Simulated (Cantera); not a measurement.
Source: NASA polynomial tables (part measured, part estimated), evaluated in Cantera. Values are per mole of reaction as written; species without (g) are pure solids or liquids, kept so even where they would boil at 1 bar.

4 Cr + 2 N₂O(g) = O₂(g) + 4 CrN

```csv
T (K),ΔH° (kJ),ΔS° (J/K),ΔG° (kJ),log10 K
300,-632.3,-180.1,-578.2,100.68
1148,-613.2,-142.5,-449.6,20.45
1198,-613.2,-142.5,-442.4,19.29
1248,-613.3,-142.6,-435.3,18.22
1298,?,?,?,?
1348,-614.1,-143.2,-421.0,16.31
1398,?,?,?,?
1448,-615.5,-144.2,-406.6,14.67
1498,?,?,?,?
1548,-617.6,-145.6,-392.2,13.23
```

### Question
Some entries are withheld; supply them.

### Answer

- 1298, ΔH° (kJ): -613.6
- 1298, ΔS° (J/K): -142.9
- 1298, ΔG° (kJ): -428.2
- 1298, log10 K: 17.23
- 1398, ΔH° (kJ): -614.7
- 1398, ΔS° (J/K): -143.7
- 1398, ΔG° (kJ): -413.8
- 1398, log10 K: 15.46
- 1498, ΔH° (kJ): -616.5
- 1498, ΔS° (J/K): -144.9
- 1498, ΔG° (kJ): -399.4
- 1498, log10 K: 13.93
